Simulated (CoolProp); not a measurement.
A single-stage vapour-compression cycle with R1234yf: evaporating at 207.15 K (dew point), condensing at 248.15 K (bubble point), superheat 5 K, subcooling 8 K, compressor efficiency 0.75, no pressure losses. Each further row changes one setting.

Computed with CoolProp (reference Helmholtz-energy equation of state, Lemmon 2022).

```json
[
 {"case": "as stated", "cooling COP": "3.41", "pressure ratio": "8.48", "discharge temperature (K)": "276.1", "refrigerating effect (kJ/kg)": "164", "volumetric capacity (kJ/m³)": "155"},
 {"case": "evaporating temperature 212.15 K", "cooling COP": "4.06", "pressure ratio": "6.20", "discharge temperature (K)": "272.1", "refrigerating effect (kJ/kg)": "167", "volumetric capacity (kJ/m³)": "212"},
 {"case": "condensing temperature 243.15 K", "cooling COP": "3.97", "pressure ratio": "6.83", "discharge temperature (K)": "269.4", "refrigerating effect (kJ/kg)": "170", "volumetric capacity (kJ/m³)": "161"},
 {"case": "subcooling 13 K", "cooling COP": "3.54", "pressure ratio": "8.48", "discharge temperature (K)": "276.1", "refrigerating effect (kJ/kg)": "170", "volumetric capacity (kJ/m³)": "161"},
 {"case": "superheat 15 K", "cooling COP": "3.40", "pressure ratio": "8.48", "discharge temperature (K)": "286.9", "refrigerating effect (kJ/kg)": "171", "volumetric capacity (kJ/m³)": "154"},
 {"case": "compressor efficiency 0.65", "cooling COP": "2.96", "pressure ratio": "8.48", "discharge temperature (K)": "284.5", "refrigerating effect (kJ/kg)": "164", "volumetric capacity (kJ/m³)": "155"}
]
```
